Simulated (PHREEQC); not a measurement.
1 kg of water holding 0.16 mol/kgw NaCl, 0.034 mol/kgw MgSO4, 0.28 mol/kgw KCl and 0.01 mol/kgw H3BO3 is evaporated at 25 °C; the solids stay in contact with the brine. No CO2 enters from the air. Solids allowed: Arcanite, Bischofite, Bloedite, Brucite, Carnallite, Epsomite, Glaserite, Halite, Hexahydrite, Kainite, Kieserite, Leonite, Mirabilite, Misenite, Schoenite, Sylvite, Thenardite, Borax, Boric_acid,s, KB5O8:4H2O, K2B4O7:4H2O, NaBO2:4H2O, NaB5O8:5H2O, Teepleite, MgCl2_4H2O. Others were left out.

All values are PHREEQC results (Pitzer model, pitzer.dat), not measurements.

```
water left (kg)  ionic strength  water activity  Sylvite (mol)  Halite (mol)  Leonite (mol)
---------------  --------------  --------------  -------------  ------------  -------------
1                         0.576           0.985              0             0              0
0.5552                     1.04           0.973              0             0              0
0.3082                     1.87           0.951              0             0              0
0.1711                     3.37           0.909              0             0              0
0.09502                    5.98           0.826              0             0              0
0.05275                    7.77           0.753          0.115             0              0
0.0293                     9.56           0.692          0.196        0.0428              0
0.01607                    11.1           0.664          0.224         0.108        0.00284
0.008033                   11.7           0.642          0.241         0.144         0.0138
0.003659                   12.9           0.602          0.245         0.155        0.00901
```

Arcanite from water left = 0.09502 kg (pH 4.66), last present at water left = 0.09502 kg; Glaserite from water left = 0.07809 kg (pH 4.46), last present at water left = 0.01269 kg; Sylvite from water left = 0.07809 kg (pH 4.46); Halite from water left = 0.03564 kg (pH 3.66); Leonite from water left = 0.01607 kg (pH 2.91); Boric_acid,s from water left = 0.01269 kg (pH 2.86); Kainite from water left = 0.004904 kg (pH 2.58).

Complexes and solids missing from the database can't appear.
